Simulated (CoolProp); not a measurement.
Saturated liquid density (kg/m³) of CF3OCH3 (HFE-143m): the reference equation beside estimates from Tc = 377.9 K, pc = 3645 kPa, ω = 0.289. Rackett uses Z = 0.29056 − 0.08775 ω.

The numbers come from the reference Helmholtz-energy equation of state, Akasaka 2012 in CoolProp.

```
T (K)  reference  Rackett  van der Waals
-----  ---------  -------  -------------
296.4       1098     1030          609.2
301.6       1080     1014          599.5
306.8       1062    997.0          589.4
312         1043    979.5          578.9
317.2       1024    961.4          568.0
322.3       1004    942.8          556.8
327.5      982.3    923.0          544.9
332.7      959.6    902.2          532.2
337.9      935.3    880.1          518.9
343.1      909.2    856.4          504.6
348.3      880.8    830.8          489.1
353.4      850.1    803.3          472.6
358.6      815.0    771.8          454.0
363.8      774.2    735.2          432.6
369        724.2    689.7          406.9
```

Absolute difference from the reference over all 15 rows, mean and median: Rackett 5.8 and 6.0 %, van der Waals 44.4 and 44.5 %.
